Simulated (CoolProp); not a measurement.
A single-stage vapour-compression cycle with the fluid: evaporating at 275.15 K (dew point), condensing at 338.15 K (bubble point), superheat 0 K, subcooling 8 K, compressor efficiency 0.65, no pressure losses. The same conditions are run with several fluids, on thermodynamics alone (safety and materials aside).

Values from CoolProp's reference Helmholtz-energy equation of state of each fluid (R245fa: Akasaka 2015; R1132(E): Akasaka 2024; R236EA: Rui 2013; 1-butene: Lemmon 2005; carbonyl sulfide: Lemmon 2006; isopentane: Lemmon 2006).

```json
[
 {"fluid": "R245fa", "cooling COP": "2.22", "pressure ratio": "?", "discharge temperature (K)": "349.9", "refrigerating effect (kJ/kg)": "130", "volumetric capacity (kJ/m³)": "?"},
 {"fluid": "R1132(E)", "cooling COP": "1.84", "pressure ratio": "4.79", "discharge temperature (K)": "378.9", "refrigerating effect (kJ/kg)": "141", "volumetric capacity (kJ/m³)": "4030"},
 {"fluid": "R236EA", "cooling COP": "2.09", "pressure ratio": "?", "discharge temperature (K)": "?", "refrigerating effect (kJ/kg)": "97.5", "volumetric capacity (kJ/m³)": "574"},
 {"fluid": "1-butene", "cooling COP": "?", "pressure ratio": "6.19", "discharge temperature (K)": "357.6", "refrigerating effect (kJ/kg)": "255", "volumetric capacity (kJ/m³)": "915"},
 {"fluid": "carbonyl sulfide", "cooling COP": "2.16", "pressure ratio": "4.46", "discharge temperature (K)": "413.9", "refrigerating effect (kJ/kg)": "?", "volumetric capacity (kJ/m³)": "3890"},
 {"fluid": "isopentane", "cooling COP": "2.24", "pressure ratio": "8.31", "discharge temperature (K)": "342.7", "refrigerating effect (kJ/kg)": "?", "volumetric capacity (kJ/m³)": "286"}
]
```

Complete the blanks.


- R245fa, pressure ratio: 9.12
- R245fa, volumetric capacity (kJ/m³): 459
- R236EA, pressure ratio: 8.08
- R236EA, discharge temperature (K): 339.9
- 1-butene, cooling COP: 2.25
- carbonyl sulfide, refrigerating effect (kJ/kg): 191
- isopentane, refrigerating effect (kJ/kg): 236
